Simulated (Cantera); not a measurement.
A perfectly stirred reactor is fed with 0.483 % CH₂O, 0.868 % O₂, 98.6 % N₂, at 2.20 bar; it is held at 1250 K, and followed from long to short residence time.

Detailed kinetics in Cantera: GRI-Mech 3.0 (53 species, 325 reactions).

One state of this run: x CH₂O = 5.62e-6; x O₂ = 0.00412; x C₂H₂ = <1e-12; x H₂O₂ = 6.09e-8; x C₂H₆ = <1e-12. x: mole fraction; the columns are a selection and need not sum to one.

Which value of τ (s) does it belong to?
(A) 0.053
(B) 0.18
(C) 0.33
(D) 0.016

A, 0.053
